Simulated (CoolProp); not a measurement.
A single-stage vapour-compression cycle with the fluid: evaporating at 257.15 K (dew point), condensing at 308.15 K (bubble point), superheat 0 K, subcooling 0 K, compressor efficiency 0.7, no pressure losses. The same conditions are run with several fluids, on thermodynamics alone (safety and materials aside).

Model: reference Helmholtz-energy equation of state of each fluid (R125: Lemmon 2005; R410A: Lemmon 2003; chlorine: Thol 2021; R236EA: Rui 2013; R1224YDZ: Akasaka 2023; R1234ze(E): Thol 2016), in CoolProp. Blends and air are pseudo-pure fits.

### Question
Rank R125, R410A, chlorine, R236EA, R1224YDZ, R1234ze(E) by cooling COP, highest first.

### Answer
chlorine (2.89), R1224YDZ (2.83), R236EA (2.70), R1234ze(E) (2.68), R410A (2.58), R125 (2.28)

```csv
fluid,pressure ratio,discharge temperature (K),refrigerating effect (kJ/kg),volumetric capacity (kJ/m³)
R125,4.55,319.7,78.0,1920
R410A,4.63,347.6,159,2820
chlorine,4.80,423.0,226,1650
R236EA,7.72,312.9,113,306
R1224YDZ,8.02,322.0,126,232
R1234ze(E),5.80,320.7,125,806
```
